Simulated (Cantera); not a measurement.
## Stirred combustor or abatement burner

A perfectly stirred reactor is fed with C₂H₄ : O₂ : N₂ = 1 : 2 : 7.52 (molar parts), at 495 Torr; it is adiabatic with a 325 K inlet, and is followed from long to short residence time, starting on the burning branch (τ in s: 0.16, 0.055, 0.018, 0.0061, 0.002, 0.00068, 0.00023, 7.6e-05, 2.6e-05).

Computed with Cantera and GRI-Mech 3.0 (53 species, 325 reactions). GRI-Mech 3.0 was tuned for natural gas; its chemistry of ethylene as a main component is partial and can be far from experiment.

| τ (s) | T (K) | x C₂H₄ | x O₂ | x NO | x H₂ | x CH₂O |
|---|---|---|---|---|---|---|
| 0.16 | 2190 | 1.80e-6 | 7.58e-5 | 0.000277 | 0.0518 | 4.00e-7 |
| 0.055 | 2178 | 3.90e-6 | 0.000151 | 0.000323 | 0.0516 | 7.62e-7 |
| 0.018 | 2160 | 8.85e-6 | 0.000307 | 0.000346 | 0.0513 | 1.47e-6 |
| 0.0061 | 2139 | 2.06e-5 | 0.000597 | 0.000345 | 0.0509 | 2.92e-6 |
| 0.0020 | 2115 | 5.37e-5 | 0.00119 | 0.000325 | 0.0503 | 6.52e-6 |
| 0.00068 | 2088 | 0.000149 | 0.00254 | 0.000281 | 0.0493 | 1.58e-5 |
| 0.00023 | 2037 | 0.000469 | 0.00624 | 0.000196 | 0.0475 | 4.15e-5 |
| 7.6e-5 | 1864 | 0.00245 | 0.0218 | 5.07e-5 | 0.0456 | 0.000150 |
| 2.6e-5 | 325 | 0.0951 | 0.190 | <1e-12 | <1e-12 | <1e-12 |
x: mole fraction; the columns are a selection and need not sum to one.
